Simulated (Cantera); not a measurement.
Cantera run:

```python
import numpy as np
import cantera as ct

gas_names = """
    O2 CO
""".split()
cond_names = """
    Ti2O3(a) Ti2O3(b) Ti2O3(L) Ti3O5(a) Ti3O5(b) Ti3O5(L) Ti(a) Ti(b) Ti(L) TiC(s) TiC(L) Ti4O7(s)
    Ti4O7(L) C(gr) TiO(a) TiO(b) TiO(L)
""".split()


# ... load() reads the species with a 1 bar reference pressure and builds the phases ...
species = {s.name: s for s in load("nasa_gas.yaml", gas_names) + load("nasa_condensed.yaml", cond_names)}
# Each term lists the table entries of one substance; the one whose range holds T is used.
reactions = {
    '5 Ti2O3 = 3 Ti3O5 + Ti':
        [(-5, ['Ti2O3(a)', 'Ti2O3(b)', 'Ti2O3(L)']), (3, ['Ti3O5(a)', 'Ti3O5(b)', 'Ti3O5(L)']), (1, ['Ti(a)', 'Ti(b)', 'Ti(L)'])],
    '11 O2(g) + 8 TiC = 2 Ti4O7 + 8 CO(g)':
        [(-11, ['O2']), (-8, ['TiC(s)', 'TiC(L)']), (2, ['Ti4O7(s)', 'Ti4O7(L)']), (8, ['CO'])],
    'Ti4O7 + 3 C = 3 CO(g) + 4 TiO':
        [(-1, ['Ti4O7(s)', 'Ti4O7(L)']), (-3, ['C(gr)']), (3, ['CO']), (4, ['TiO(a)', 'TiO(b)', 'TiO(L)'])],
}


def pick(names, T):
    return next(species[n] for n in names if species[n].thermo.min_temp <= T <= species[n].thermo.max_temp)


results = []
for label, terms in reactions.items():
    print(label)
    print("     T/K   dH/kJ  dS/(J/K)   dG/kJ   log10 K")
    for T in [725, 875, 1025, 1175, 1325, 1475, 1625, 1775, 1925, 2075, 2225]:
        used = [(nu, pick(names, T)) for nu, names in terms]
        dH = sum(nu * s.thermo.h(T) for nu, s in used) / 1e6
        dS = sum(nu * s.thermo.s(T) for nu, s in used) / 1e3
        dG = dH - T * dS / 1e3
        logK = -dG * 1e6 / (ct.gas_constant * T * np.log(10))
        results.append((label, T, dH, dS, dG, logK, [s.name for _, s in used]))
        print(f"{T:8g} {dH:8.1f} {dS:8.1f} {dG:8.1f} {logK:8.2f}")
```

Output:

```
5 Ti2O3 = 3 Ti3O5 + Ti
     T/K   dH/kJ  dS/(J/K)   dG/kJ   log10 K
     725    236.1     65.1    189.0   -13.61
     875    223.2     48.8    180.5   -10.77
    1025    211.8     36.8    174.1    -8.87
    1175    207.0     32.2    169.2    -7.52
    1325    199.6     26.2    164.8    -6.50
    1475    194.9     22.9    161.2    -5.71
    1625    193.3     21.8    157.8    -5.07
    1775    194.7     22.7    154.5    -4.55
    1925    199.4     25.2    150.9    -4.10
    2075    737.6    288.2    139.6    -3.51
    2225    225.0     45.8    123.2    -2.89
11 O2(g) + 8 TiC = 2 Ti4O7 + 8 CO(g)
     T/K   dH/kJ  dS/(J/K)   dG/kJ   log10 K
     725  -6197.3   -422.7  -5890.9   424.42
     875  -6188.9   -412.1  -5828.3   347.92
    1025  -6179.7   -402.4  -5767.2   293.89
    1175  -6170.1   -393.7  -5707.5   253.72
    1325  -6160.6   -386.1  -5649.0   222.69
    1475  -6151.4   -379.6  -5591.6   198.01
    1625  -6143.0   -374.1  -5535.1   177.92
    1775  -6135.4   -369.6  -5479.3   161.24
    1925  -6128.8   -366.1  -5424.2   147.18
    2075  -5659.1   -125.4  -5398.8   135.90
    2225  -5640.7   -116.9  -5380.7   126.32
Ti4O7 + 3 C = 3 CO(g) + 4 TiO
     T/K   dH/kJ  dS/(J/K)   dG/kJ   log10 K
     725    895.1    504.0    529.7   -38.16
     875    890.8    498.5    454.5   -27.13
    1025    887.0    494.5    380.1   -19.37
    1175    884.0    491.8    306.1   -13.61
    1325    898.7    503.4    231.7    -9.13
    1475    897.8    502.7    156.3    -5.53
    1625    897.9    502.8     80.9    -2.60
    1775    899.2    503.6      5.4    -0.16
    1925    901.7    504.9    -70.2     1.91
    2075    838.2    469.4   -135.7     3.42
    2225    828.1    464.7   -205.8     4.83
```

Standard-state values (1 bar) from the NASA 1993 polynomials, evaluated with Cantera. TiC, TiO: taken at fixed stoichiometry. Condensed species are held in their standard states even where they would react or evaporate.
